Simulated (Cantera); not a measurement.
Cantera run:

```python
import numpy as np
import cantera as ct

gas_names = """
    C CN CO CO2 C2 CCN CNC C2N2 C2O C3 C3O2 C4 C4N2 C5 N NCO NO NO2 NO3 N2 N2O O O2 O3 Si SiC SiC2 SiN
    SiO SiO2 Si2 Si2C Si2N Si3
""".split()
cond_names = """
    C(gr) Si(cr) Si(L) SiC(b) SiO2(Lqz) SiO2(hqz) SiO2(L) Si2N2O(s) Si3N4(a)
""".split()


def load(file, names, dense=False):
    # The tables refer to 1 bar. Condensed volumes are neglected.
    table = {s.name: s for s in ct.Species.list_from_file(file)}
    out = []
    for n in names:
        d = dict(table[n].input_data)
        d["thermo"] = dict(d["thermo"], **{"reference-pressure": 1e5})
        if dense:
            d["equation-of-state"] = {"model": "constant-volume", "density": "1e6 g/cm^3"}
        out.append(ct.Species.from_dict(d))
    return out


gas = ct.Solution(thermo="ideal-gas", species=load("nasa_gas.yaml", gas_names))
cond = {s.name: ct.Solution(thermo="fixed-stoichiometry", species=[s], name=s.name)
        for s in load("nasa_condensed.yaml", cond_names, dense=True)}
atoms = {
    'SiC': {'Si': 1, 'C': 1},
    'CO2': {'C': 1, 'O': 2},
    'N2': {'N': 2},
}
top_T = {'C(gr)': 4500, 'SiC(b)': 3050, 'Si2N2O(s)': 2100, 'Si3N4(a)': 2400}  # K; cautious upper limits of use, not melting points


def equilibrate(T, P, feed):
    n = {}
    for name, mol in feed.items():
        for a, k in atoms[name].items():
            n[a] = n.get(a, 0.0) + k * mol
    gas.TPX = T, P, n
    mass = sum(n.values()) * gas.mean_molecular_weight
    gas.equilibrate("TP")
    valid = [c for c in cond.values() if c.min_temp <= T <= top_T.get(c.name, c.max_temp)]
    mix = ct.Mixture([(gas, mass / gas.mean_molecular_weight)] + [(c, 0.0) for c in valid])
    mix.T, mix.P = T, P
    mix.equilibrate("TP", solver="vcs", rtol=1e-11, max_steps=5000)
    return mix


results = []
feed = {'SiC': 1, 'CO2': 1.5, 'N2': 5.4}  # mol
P = 133.322  # Pa
for T in [1550, 1600, 1650, 1700, 1750, 1800, 1850, 1900, 1950, 2000, 2050]:
    mix = equilibrate(T, P, feed)
    results.append((T, P, feed, dict(zip(mix.species_names, mix.species_moles))))
    x = sorted(zip(gas.X, gas.species_names), reverse=True)
    print(f"T = {T:g} K  P = {P:g} Pa  gas = {mix.phase_moles(0):.4g} mol")
    print("   x: " + "  ".join(f"{s} {v:.3e}" for v, s in x if v > 0.0001))
    print("   condensed (mol): " + ("  ".join(f"{mix.phase(i).name} {mix.phase_moles(i):.4g}"
          for i in range(1, mix.n_phases) if mix.phase_moles(i) > 1e-12) or "none"))
```

Output:

```
T = 1550 K  P = 133.322 Pa  gas = 7.496 mol
   x: N2 6.601e-01  CO 3.303e-01  SiO 9.581e-03
   condensed (mol): SiC(b) 0.02394  Si2N2O(s) 0.4521
T = 1600 K  P = 133.322 Pa  gas = 7.748 mol
   x: N2 6.549e-01  CO 3.114e-01  SiO 3.369e-02
   condensed (mol): SiC(b) 0.08701  Si2N2O(s) 0.3259
T = 1650 K  P = 133.322 Pa  gas = 8.4 mol
   x: N2 6.428e-01  CO 2.679e-01  SiO 8.927e-02
   condensed (mol): SiC(b) 0.2499
T = 1700 K  P = 133.322 Pa  gas = 8.401 mol
   x: N2 6.428e-01  CO 2.679e-01  SiO 8.924e-02
   condensed (mol): SiC(b) 0.2497
T = 1750 K  P = 133.322 Pa  gas = 8.402 mol
   x: N2 6.427e-01  CO 2.679e-01  SiO 8.918e-02  Si 1.786e-04
   condensed (mol): SiC(b) 0.2492
T = 1800 K  P = 133.322 Pa  gas = 8.404 mol
   x: N2 6.426e-01  CO 2.680e-01  SiO 8.902e-02  Si 4.436e-04
   condensed (mol): SiC(b) 0.248
T = 1850 K  P = 133.322 Pa  gas = 8.409 mol
   x: N2 6.422e-01  CO 2.681e-01  SiO 8.865e-02  Si 1.047e-03
   condensed (mol): SiC(b) 0.2453
T = 1900 K  P = 133.322 Pa  gas = 8.42 mol
   x: N2 6.413e-01  CO 2.684e-01  SiO 8.785e-02  Si 2.353e-03
   condensed (mol): SiC(b) 0.2393
T = 1950 K  P = 133.322 Pa  gas = 8.444 mol
   x: N2 6.395e-01  CO 2.691e-01  SiO 8.619e-02  Si 5.042e-03  Si2C 1.112e-04
   condensed (mol): SiC(b) 0.2268
T = 2000 K  P = 133.322 Pa  gas = 8.491 mol
   x: N2 6.359e-01  CO 2.704e-01  SiO 8.295e-02  Si 1.028e-02  Si2C 2.818e-04
   condensed (mol): SiC(b) 0.2017
T = 2050 K  P = 133.322 Pa  gas = 8.578 mol
   x: N2 6.295e-01  CO 2.727e-01  SiO 7.701e-02  Si 1.981e-02  Si2C 6.669e-04  SiN 1.330e-04
   condensed (mol): SiC(b) 0.1541
```

Equilibrium computed with Cantera from the NASA thermochemical tables; the gas is ideal and each condensed phase is pure. Mutual solubility and eutectic melting of coexisting phases are not modelled. The tables' values for SiN are old estimates; treat these amounts as uncertain.
